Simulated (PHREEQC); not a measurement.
PHREEQC input (Pitzer model, pitzer.dat):

```
SOLUTION 1
  temp 25
  units mol/kgw
  pH 7 charge
  Cl 0.51
  K 0.51
  B 0.089
END
USE solution 1
INCREMENTAL_REACTIONS false
REACTION 1
  H2O -1
  0 9.886 18.011 24.689 30.178 34.689 38.397 41.444
  43.949 46.007 47.699 49.089 50.232 51.172 51.944 52.578
  53.1 53.528 53.88 54.17 54.408 54.603 54.764 54.896
  55.005 55.094 55.168 55.228 moles
EQUILIBRIUM_PHASES 1
  Sylvite 0 0
  Boric_acid,s 0 0
  KB5O8:4H2O 0 0
  K2B4O7:4H2O 0 0
SELECTED_OUTPUT 1
  -reset false
  -pH true
  -pe true
  -ionic_strength true
  -water true
  -activities H2O
  -totals B Cl K
  -molalities H+ K+ Cl- B(OH)3 OH- B(OH)4- B3O3(OH)4- B4O5(OH)4-2
  -equilibrium_phases Sylvite Boric_acid,s KB5O8:4H2O K2B4O7:4H2O
PRINT
  -reset false
END
```

Selected output (columns that matter, 22 of 28 rows; water left (kg) added in front):

```
water left (kg)	pH	mu	B	Cl	K	m_H+	m_K+	m_Cl-	m_B(OH)3	m_OH-	la_H2O	Sylvite	Boric_acid,s
1	5.0162	0.51001	0.089	0.51	0.51	1.2381e-05	0.51	0.51	0.08898	1.5011e-09	-0.0078461	0	0
0.821894	4.935	0.62053	0.10829	0.62052	0.62052	1.4713e-05	0.62052	0.62052	0.10826	1.2561e-09	-0.0095234	0	0
0.555203	4.7434	0.9186	0.1603	0.91858	0.91858	2.1709e-05	0.91858	0.91858	0.16026	8.1651e-10	-0.014053	0	0
0.456313	4.6325	1.1177	0.19504	1.1177	1.1177	2.6906e-05	1.1177	1.1177	0.19498	6.3257e-10	-0.017091	0	0
0.375043	4.5119	1.3599	0.23731	1.3598	1.3598	3.3667e-05	1.3598	1.3598	0.23722	4.7722e-10	-0.020809	0	0
0.30824	4.3826	1.6546	0.28874	1.6546	1.6546	4.235e-05	1.6546	1.6546	0.28863	3.5084e-10	-0.02537	0	0
0.208215	4.1012	2.4495	0.42744	2.4494	2.4494	6.6776e-05	2.4494	2.4494	0.42726	1.7585e-10	-0.037933	0	0
0.171138	3.9507	2.9801	0.52005	2.98	2.98	8.2928e-05	2.98	2.98	0.51981	1.1982e-10	-0.046562	0	0
0.140655	3.7944	3.626	0.63275	3.6259	3.6259	0.00010169	3.6259	3.6259	0.63246	7.9422e-11	-0.057348	0	0
0.0950208	3.4718	4.9879	0.93664	4.9877	4.9877	0.00015483	4.9877	4.9877	0.93618	3.3853e-11	-0.081408	0.036063	0
0.0780859	3.3132	5.0312	1.1398	5.031	5.031	0.00021541	5.031	5.031	1.1391	2.4203e-11	-0.082962	0.11715	0
0.0641776	3.1469	5.0844	1.3868	5.0841	5.0841	0.00030277	5.0841	5.0841	1.3859	1.7112e-11	-0.084842	0.18372	0
0.0527555	3.0531	5.118	1.5424	5.1177	5.1177	0.00036588	5.1177	5.1177	1.5413	1.4106e-11	-0.086021	0.24001	0.007631
0.03564	3.0531	5.118	1.5424	5.1177	5.1177	0.00036588	5.1177	5.1177	1.5413	1.4106e-11	-0.086021	0.32761	0.034029
0.0292983	3.0531	5.118	1.5424	5.1177	5.1177	0.00036588	5.1177	5.1177	1.5413	1.4106e-11	-0.086021	0.36006	0.043811
0.0240736	3.0531	5.118	1.5424	5.1177	5.1177	0.00036588	5.1177	5.1177	1.5413	1.4106e-11	-0.086021	0.3868	0.051869
0.0162726	3.0531	5.118	1.5424	5.1177	5.1177	0.00036588	5.1177	5.1177	1.5413	1.4106e-11	-0.086021	0.42672	0.063901
0.013372	3.0531	5.118	1.5424	5.1177	5.1177	0.00036588	5.1177	5.1177	1.5413	1.4106e-11	-0.086021	0.44157	0.068375
0.0109938	3.0531	5.118	1.5424	5.1177	5.1177	0.00036588	5.1177	5.1177	1.5413	1.4106e-11	-0.086021	0.45374	0.072043
0.00903006	3.0531	5.118	1.5424	5.1177	5.1177	0.00036588	5.1177	5.1177	1.5413	1.4106e-11	-0.086021	0.46379	0.075072
0.00609342	3.0531	5.118	1.5424	5.1177	5.1177	0.00036588	5.1177	5.1177	1.5413	1.4106e-11	-0.086021	0.47882	0.079602
0.00501244	3.0531	5.118	1.5424	5.1177	5.1177	0.00036588	5.1177	5.1177	1.5413	1.4106e-11	-0.086021	0.48435	0.081269
```

Complexes and solids missing from the database can't appear.
